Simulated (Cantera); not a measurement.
Source: NASA polynomial tables (part measured, part estimated), evaluated in Cantera. Values are per mole of reaction as written; species without (g) are pure solids or liquids, kept so even where they would boil at 1 bar.

Question: Between 300 and 1148 K, where is each reaction favourable under standard conditions?
- K2SO4 + 2 H(g) → SO2(g) + 2 K + 2 OH(g)
- S2(g) + 8 OH(g) + 4 K → 4 H2(g) + 2 K2SO4
- K2SO4 + 2 OH(g) → SO3(g) + O(g) + 2 KOH

Answer: 
- K2SO4 + 2 H(g) → SO2(g) + 2 K + 2 OH(g): ΔG° is 682 kJ at 300 K and 409 kJ at 1148 K; it stays positive (K < 1). ΔH° is 738 kJ and ΔS° 286 J/K at 1148 K.
- S2(g) + 8 OH(g) + 4 K → 4 H2(g) + 2 K2SO4: ΔG° is -2994 kJ at 300 K and -2089 kJ at 1148 K; it stays negative (K > 1). ΔH° is -3245 kJ and ΔS° -1007 J/K at 1148 K.
- K2SO4 + 2 OH(g) → SO3(g) + O(g) + 2 KOH: ΔG° is 353 kJ at 300 K and 291 kJ at 1148 K; it stays positive (K < 1). ΔH° is 393 kJ and ΔS° 89 J/K at 1148 K.
